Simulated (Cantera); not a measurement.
Cantera with NASA thermochemical tables; ideal gases at 1 bar, condensed phases pure. Values are per mole of reaction as written; species without (g) are pure solids or liquids, kept so even where they would boil at 1 bar. VN, VO: taken at fixed stoichiometry.

VN + OH(g) ⇌ H(g) + V + NO(g), with ΔH° = 487.1 kJ and ΔS° = 133.4 J/K at 300 K.

Question: How far is the shortcut ΔG° ≈ ΔH°(300 K) − T·ΔS°(300 K) from the full temperature-dependent value at 973, 1048, 1123, 1198, 1273, 1348 K?

Answer: 
| T (K) | shortcut (kJ) | full (kJ) | difference (kJ) | difference in log10 K |
|---|---|---|---|---|
| 973 | 357.3 | 355.5 | 1.8 | -0.09 |
| 1048 | 347.3 | 345.2 | 2.0 | -0.10 |
| 1123 | 337.2 | 335.0 | 2.3 | -0.11 |
| 1198 | 327.2 | 324.7 | 2.5 | -0.11 |
| 1273 | 317.2 | 314.5 | 2.8 | -0.11 |
| 1348 | 307.2 | 304.2 | 3.0 | -0.12 |
The shortcut ignores the heat-capacity change of the reaction.
